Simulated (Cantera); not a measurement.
A freely propagating, adiabatic, planar premixed flame of C2H6 : O2 : N2 = 1 : 5.15 : 19.4 (molar parts), equivalence ratio 0.68, unburnt at 325 K and 0.340 bar; mixture-averaged transport, grid criteria slope 0.08 and curve 0.16, no radiation.

Detailed kinetics in Cantera: GRI-Mech 3.0 (53 species, 325 reactions). Burning velocities carry a grid error of a few per cent, more on coarse grids.

Predict: laminar burning velocity; thermal thickness; peak x(C2H2); peak x(CO).


```
Property                      Value
------------------------  ---------
laminar burning velocity  35.3 cm/s
thermal thickness           1.25 mm
peak x(C2H2)               0.000135
peak x(CO)                   0.0358
```
